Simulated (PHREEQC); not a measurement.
Consider water at 20 °C with 4.9 mmol/kgw Na2CO3 and 0.14 mmol/kgw CuCl2. Closed to the air; pH follows from the charge balance.

Model: ion-association model, wateq4f.dat, run in PHREEQC.

### Question
Give the saturation index SI = log(IAP/K) of Nahcolite (NaHCO3), Cu(OH)2 (Cu(OH)2), Natron (Na2CO3:10H2O), before anything precipitates. Which could form?

### Answer
Nahcolite -4.60; Cu(OH)2 +0.99; Natron -5.26. Supersaturated: Cu(OH)2. (pH 10.87.)

The database's constant for dissolved Cu(OH)2 is higher than later reviews accept.
